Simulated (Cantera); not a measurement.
Cantera run:

```python
import numpy as np
import cantera as ct

gas_names = """
    K C3H8 H2S CH4 CS2 CH3
""".split()
cond_names = """
    K2S(1) K2S(2) K2S(3) K2S(L)
""".split()


# ... load() reads the species with a 1 bar reference pressure and builds the phases ...
species = {s.name: s for s in load("nasa_gas.yaml", gas_names) + load("nasa_condensed.yaml", cond_names)}
# Each term lists the table entries of one substance; the one whose range holds T is used.
reactions = {
    '4 K(g) + C3H8(g) + 2 H2S(g) = 3 CH4(g) + 2 K2S':
        [(-4, ['K']), (-1, ['C3H8']), (-2, ['H2S']), (3, ['CH4']), (2, ['K2S(1)', 'K2S(2)', 'K2S(3)', 'K2S(L)'])],
    'CS2(g) + 4 K(g) + 3 CH4(g) = 2 K2S + 4 CH3(g)':
        [(-1, ['CS2']), (-4, ['K']), (-3, ['CH4']), (2, ['K2S(1)', 'K2S(2)', 'K2S(3)', 'K2S(L)']), (4, ['CH3'])],
}


def pick(names, T):
    return next(species[n] for n in names if species[n].thermo.min_temp <= T <= species[n].thermo.max_temp)


results = []
for label, terms in reactions.items():
    print(label)
    print("     T/K   dH/kJ  dS/(J/K)   dG/kJ   log10 K")
    for T in [350, 450, 550, 650, 750, 850, 950, 1050, 1150, 1250]:
        used = [(nu, pick(names, T)) for nu, names in terms]
        dH = sum(nu * s.thermo.h(T) for nu, s in used) / 1e6
        dS = sum(nu * s.thermo.s(T) for nu, s in used) / 1e3
        dG = dH - T * dS / 1e3
        logK = -dG * 1e6 / (ct.gas_constant * T * np.log(10))
        results.append((label, T, dH, dS, dG, logK, [s.name for _, s in used]))
        print(f"{T:8g} {dH:8.1f} {dS:8.1f} {dG:8.1f} {logK:8.2f}")
```

Result:

```
4 K(g) + C3H8(g) + 2 H2S(g) = 3 CH4(g) + 2 K2S
     T/K   dH/kJ  dS/(J/K)   dG/kJ   log10 K
     350  -1185.7   -529.0  -1000.6   149.33
     450  -1183.1   -522.4   -948.0   110.04
     550  -1180.0   -516.2   -896.1    85.10
     650  -1176.5   -510.3   -844.8    67.89
     750  -1172.9   -505.2   -794.0    55.30
     850  -1168.6   -499.8   -743.8    45.71
     950  -1160.3   -490.7   -694.2    38.17
    1050  -1141.7   -472.1   -645.9    32.13
    1150  -1123.3   -455.4   -599.7    27.24
    1250  -1077.8   -417.8   -555.5    23.21
CS2(g) + 4 K(g) + 3 CH4(g) = 2 K2S + 4 CH3(g)
     T/K   dH/kJ  dS/(J/K)   dG/kJ   log10 K
     350   -411.2   -421.3   -263.8    39.37
     450   -404.8   -405.1   -222.5    25.83
     550   -398.2   -391.8   -182.7    17.35
     650   -391.8   -381.2   -144.0    11.58
     750   -386.1   -373.0   -106.4     7.41
     850   -380.4   -365.9    -69.4     4.26
     950   -371.4   -356.0    -33.3     1.83
    1050   -352.7   -337.3      1.5    -0.07
    1150   -334.7   -320.9     34.3    -1.56
    1250   -290.0   -284.1     65.1    -2.72
```

Source: NASA polynomial tables (part measured, part estimated), evaluated in Cantera. Condensed species are held in their standard states even where they would react or evaporate.
